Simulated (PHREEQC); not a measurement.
A made-up water analysis in mmol/kgw, 25 °C, pH 4.03, pe 9:

```json
[
 {"constituent": "Na", "mmol/kgw": "1.75"},
 {"constituent": "K", "mmol/kgw": "0.0156"},
 {"constituent": "Ca", "mmol/kgw": "4.72"},
 {"constituent": "Mg", "mmol/kgw": "1.15"},
 {"constituent": "Cl", "mmol/kgw": "3.96"},
 {"constituent": "S(6)", "mmol/kgw": "4.74"},
 {"constituent": "Zn", "mmol/kgw": "0.00239"},
 {"constituent": "Sr", "mmol/kgw": "0.00205"},
 {"constituent": "N(5)", "mmol/kgw": "0.0318"},
 {"constituent": "B", "mmol/kgw": "0.0823"},
 {"constituent": "Fe(3)", "mmol/kgw": "0.046"},
 {"constituent": "Al", "mmol/kgw": "0.00469"}
]
```

Na is adjusted to close the charge balance.
Valence states are taken as typed.

The numbers come from PHREEQC with the ion-association model, phreeqc.dat.

Each row changes one thing in this solution. This is a speciation only: nothing precipitates in the calculation.

```csv
case,ionic strength (mol/kgw),Ca+2 (mol/kgw),SO4-2 (mol/kgw),Mg+2 (mol/kgw),CaSO4 (mol/kgw),MgSO4 (mol/kgw),SI of Gypsum (CaSO4:2H2O),SI of Celestite (SrSO4)
as made,0.0196,0.00387,0.00359,0.000890,0.000849,0.000260,-0.74,-2.03
B from 0.0823 to 0.247 mmol/kgw,0.0196,0.00387,0.00359,0.000890,0.000849,0.000260,-0.74,-2.03
Ca from 4.72 to 2.36 mmol/kgw,0.0186,0.00190,0.00389,0.000868,0.000462,0.000282,-1.00,-1.99
temperature from 25 to 45 °C at the same typed pH,0.0190,0.00382,0.00343,0.000797,0.000900,0.000353,-0.75,-1.96
```

Species that the database lacks are ignored. Some of these states are supersaturated (in Jarosite-K, Fe(OH)3(a), Hematite (slow to form), for instance). Away from 25 °C the constants follow the database's enthalpies or fits; those with neither stay at their 25 °C values.
